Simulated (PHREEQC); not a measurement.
A solution holds 0.14 mol/kgw CuSO4, 0.0072 mol/kgw H3AsO4, 0.0003 mol/kgw NaHCO3 and 0.00034 mol/kgw NaCl, at 90 °C. Closed to the air; pH follows from the charge balance.

Model: ion-association model, wateq4f.dat, run in PHREEQC.

Each row changes one thing in this solution. This is a speciation only: nothing precipitates in the calculation.

```
case                                     pH  ionic strength (mol/kgw)  Cu+2 (mol/kgw)  CuSO4 (mol/kgw)  SO4-2 (mol/kgw)  H2AsO4- (mol/kgw)  SI of Tenorite (CuO)  SI of Chalcanthite (CuSO4:5H2O)
-------------------------------------  ----  ------------------------  --------------  ---------------  ---------------  -----------------  --------------------  -------------------------------
as made                                3.30                     0.276          0.0700           0.0698           0.0646            0.00648                 -0.78                            -1.16
diluted 100-fold with water            4.31                   0.00478         0.00118         0.000210          0.00117            7.08e-5                 -0.06                            -3.70
temperature from 90 to 5 °C            2.72                     0.292          0.0732           0.0668           0.0699            0.00593                 -4.64                            -0.68
H3AsO4 from 0.0072 to 0.00144 mol/kgw  3.81                     0.273          0.0679           0.0710           0.0671            0.00139                 +0.24                            -1.15
CuSO4 from 0.14 to 0.154 mol/kgw       3.32                     0.301          0.0762           0.0775           0.0707            0.00651                 -0.71                            -1.11
diluted 5-fold with water              3.60                    0.0655          0.0165           0.0115           0.0155            0.00135                 -0.60                            -1.96
CuSO4 from 0.14 to 0.28 mol/kgw        3.44                     0.520           0.131            0.148            0.125            0.00670                 -0.30                            -0.81
```

Some of these states are supersaturated (in Tenorite (slow to form), for instance). At this temperature some constants are extrapolated from 25 °C, and those without enthalpy data are left unchanged. The database has no arsenate complexes of Cu.
